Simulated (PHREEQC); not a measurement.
A solution holds 0.039 mol/kgw KH2PO4 and 0.041 mol/kgw CsF, at 30 °C. It is in equilibrium with CO2 at log p = -3.4 (atm). Otherwise closed; pH follows from the charge balance.

Computed with PHREEQC (ion-association model, wateq4f.dat).

```
Property                 Value
--------------  --------------
pH                        5.05
ionic strength  0.0805 mol/kgw
```

```json
[
 {"species": "Cs+", "molality": "0.0410", "activity": "0.0325", "log γ": "-0.101"},
 {"species": "F-", "molality": "0.0404", "activity": "0.0314", "log γ": "-0.110"},
 {"species": "K+", "molality": "0.0390", "activity": "0.0303", "log γ": "-0.109"},
 {"species": "H2PO4-", "molality": "0.0384", "activity": "0.0307", "log γ": "-0.097"},
 {"species": "HPO4-2", "molality": "0.000555", "activity": "0.000222", "log γ": "-0.398"},
 {"species": "HF", "molality": "0.000446", "activity": "0.000455", "log γ": "0.008"},
 {"species": "HF2-", "molality": "7.31e-5", "activity": "5.67e-5", "log γ": "-0.110"},
 {"species": "H3PO4", "molality": "4.15e-5", "activity": "4.23e-5", "log γ": "0.008"},
 {"species": "KHPO4-", "molality": "1.64e-5", "activity": "1.31e-5", "log γ": "-0.097"},
 {"species": "CO2", "molality": "1.17e-5", "activity": "1.19e-5", "log γ": "0.008"},
 {"species": "H+", "molality": "1.06e-5", "activity": "8.83e-6", "log γ": "-0.079"},
 {"species": "HCO3-", "molality": "7.90e-7", "activity": "6.32e-7", "log γ": "-0.097"}
]
```

Precipitation was switched off in this run. H3PO4, which wateq4f.dat lacks, is added to it with the constant of phreeqc.dat.
